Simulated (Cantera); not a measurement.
Standard-state values (1 bar) from the NASA 1993 polynomials, evaluated with Cantera. Values are per mole of reaction as written; species without (g) are pure solids or liquids, kept so even where they would boil at 1 bar. NbO: taken at fixed stoichiometry.

3 H(g) + 2 NbO + NO2(g) = NH3(g) + 2 NbO2(g), with ΔH° = -294.9 kJ and ΔS° = 61.8 J/K at 300 K.

Problem. How far is the shortcut ΔG° ≈ ΔH°(300 K) − T·ΔS°(300 K) from the full temperature-dependent value at 623, 673, 723, 773, 823, 873, 923, 973, 1023, 1073, 1123 K?

Solution. 
| T (K) | shortcut (kJ) | full (kJ) | difference (kJ) | difference in log10 K |
|---|---|---|---|---|
| 623 | -333.4 | -325.9 | -7.5 | 0.63 |
| 673 | -336.5 | -326.8 | -9.7 | 0.75 |
| 723 | -339.6 | -327.6 | -12.1 | 0.87 |
| 773 | -342.7 | -328.1 | -14.6 | 0.99 |
| 823 | -345.8 | -328.5 | -17.3 | 1.10 |
| 873 | -348.9 | -328.8 | -20.1 | 1.21 |
| 923 | -352.0 | -328.8 | -23.1 | 1.31 |
| 973 | -355.1 | -328.8 | -26.3 | 1.41 |
| 1023 | -358.2 | -328.6 | -29.6 | 1.51 |
| 1073 | -361.3 | -328.3 | -33.0 | 1.60 |
| 1123 | -364.4 | -327.9 | -36.5 | 1.70 |
The shortcut ignores the heat-capacity change of the reaction.
